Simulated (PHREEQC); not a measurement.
Part of a PHREEQC output (ion-association model, phreeqc.dat) (species under 1e-09 mol/kgw left out):

```
Initial solution 1.

-----------------------------Solution composition------------------------------

	Elements           Molality       Moles

	C(4)              2.100e-02   2.100e-02
	Li                4.200e-02   4.200e-02
	N(5)              4.100e-02   4.100e-02

----------------------------Description of solution----------------------------

                                       pH  =   4.977      Charge balance
                                       pe  =   4.000
    Specific Conductance (µS/cm,  25°C)  = 4041
                        Density (g/cm³)  =   0.99894
                               Volume (L)  =   1.00484
                        Activity of water  =   0.998
                 Ionic strength (mol/kgw)  =   4.201e-02
                       Mass of water (kg)  =   1.000e+00
                 Total alkalinity (eq/kg)  =   1.000e-03
                       Total CO2 (mol/kg)  =   2.100e-02
                       Temperature (°C)  =  25.00
                  Electrical balance (eq)  =  -4.112e-13
 Percent error, 100*(Cat-|An|)/(Cat+|An|)  =  -0.00
                               Iterations  =   7
                                  Total H  = 1.110135e+02
                                  Total O  = 5.567223e+01

----------------------------Distribution of species----------------------------

                                               Log       Log       Log    mole V
   Species          Molality    Activity  Molality  Activity     Gamma  cm³/mol

   H+              1.226e-05   1.055e-05    -4.912    -4.977    -0.065      0.00
   OH-             1.163e-09   9.574e-10    -8.934    -9.019    -0.085     -3.90
   H2O             5.551e+01   9.982e-01     1.744    -0.001     0.000     18.07
C(4)          2.100e-02
   CO2             1.997e-02   2.017e-02    -1.700    -1.695     0.004     34.43
   HCO3-           1.012e-03   8.484e-04    -2.995    -3.071    -0.077     24.94
   (CO2)2          7.393e-06   7.465e-06    -5.131    -5.127     0.004     68.87
   CO3-2           7.639e-09   3.770e-09    -8.117    -8.424    -0.307     -4.60
Li            4.200e-02
   Li+             4.200e-02   3.538e-02    -1.377    -1.451    -0.074     -1.25
N(5)          4.100e-02
   NO3-            4.100e-02   3.356e-02    -1.387    -1.474    -0.087     29.66

------------------------------Saturation indices-------------------------------

  Phase               SI** log IAP   log K(298 K,   1 atm)

  CO2(g)           -0.23     -1.70   -1.47  CO2
  H2(g)           -18.00    -21.10   -3.10  H2
  H2O(g)           -1.50     -0.00    1.50  H2O
  O2(g)           -47.28    -50.18   -2.89  O2

**For a gas, SI = log10(fugacity). Fugacity = pressure * phi / 1 atm.
  For ideal gases, phi = 1.
```

Question: What share of the C does its main species hold, and what mean charge does dissolved C carry?

Answer: CO2 holds 95 % of the C; over all its species the charge per C is -0.05.

Precipitation was switched off in this run. Rows of some solids may be left out of the saturation table. The pe isn't typed and stays at its default of 4, so the indices of metals, sulfur and redox gases mean little.
